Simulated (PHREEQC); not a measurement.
1.8 g of hydrous ferric oxide (600 m²/g; 0.2 weak and 0.005 strong sites per Fe, Dzombak-Morel constants, diffuse double layer) in 1 kg of water with 0.3 mol/kgw of an inert sodium salt and 8e-06 mol/kgw CdCl2 and 5.8e-05 mol/kgw BaCl2, at 25 °C; the pH is set by adding NaOH or the inert anion's acid. Oxygen is held at 0.21 atm. No CO2 enters from the air. Precipitation was switched off in this run.

Equilibrium calculation in PHREEQC: ion-association model, wateq4f.dat.

| pH | Cd sorbed (%) | Ba sorbed (%) | surface charge σ (C/m²) | surface potential ψ (mV) |
|---|---|---|---|---|
| 3 | 0.0 | 0.0 | 0.368 | 125 |
| 3.67 | 0.0 | 0.0 | 0.360 | 124 |
| 4.33 | 0.2 | 0.0 | 0.331 | 120 |
| 5 | 3.2 | 0.0 | 0.269 | 110 |
| 5.67 | 33.4 | 0.2 | 0.191 | 93 |
| 6.33 | 87.0 | 1.6 | 0.121 | 72 |
| 7 | 98.9 | 11.0 | 0.067 | 47 |
| 7.67 | 99.9 | 44.8 | 0.026 | 20 |
| 8.33 | 100.0 | 82.3 | -0.009 | -7 |
| 9 | 100.0 | 97.0 | -0.048 | -35 |
| 9.67 | 100.0 | 99.5 | -0.097 | -61 |
| 10.33 | 100.0 | 99.9 | -0.160 | -84 |
| 11 | 100.0 | 100.0 | -0.235 | -103 |

Complexes and solids missing from the database can't appear. The oxide is taken as insoluble; below pH 4 it would dissolve.
